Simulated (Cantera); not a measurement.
## Reactions in the system Cl-F-H-K

Source: NASA polynomial tables (part measured, part estimated), evaluated in Cantera. Values are per mole of reaction as written; species without (g) are pure solids or liquids, kept so even where they would boil at 1 bar.

KCl(g) + KHF2 = 2 F(g) + HCl(g) + 2 K(g)

```tsv
T (K)	ΔH° (kJ)	ΔS° (J/K)	ΔG° (kJ)	log10 K	condensed phases
300	1390.5	481.9	1245.9	-216.92	KHF2(s)
898	1360.0	425.2	978.2	-56.90	KHF2(l)
998	1357.3	422.4	935.8	-48.98	KHF2(l)
1098	1354.7	419.8	893.7	-42.51	KHF2(l)
1198	1352.0	417.5	851.8	-37.14	KHF2(l)
1298	1349.4	415.4	810.2	-32.60	KHF2(l)
1398	1346.8	413.5	768.7	-28.72	KHF2(l)
```
